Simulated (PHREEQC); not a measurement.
A made-up water analysis in mmol/kgw, 20 °C, pH 3.77: Na 108; K 8.54; Ca 1.84; Mg 7.27; Cl 22.7; S(6) 59.1; Sr 0.0342.

Cl is adjusted to close the charge balance.
Valence states are taken as typed.

All values are PHREEQC results (Pitzer model, pitzer.dat), not measurements.

### Question
Give the saturation index SI = log(IAP/K) of Celestite (SrSO4), Mirabilite (Na2SO4:10H2O), before anything precipitates. Which could form?

### Answer
Celestite -0.45; Mirabilite -2.63. All of them are undersaturated. (pH 3.77.)

A positive SI says that a solid can form, not how fast.
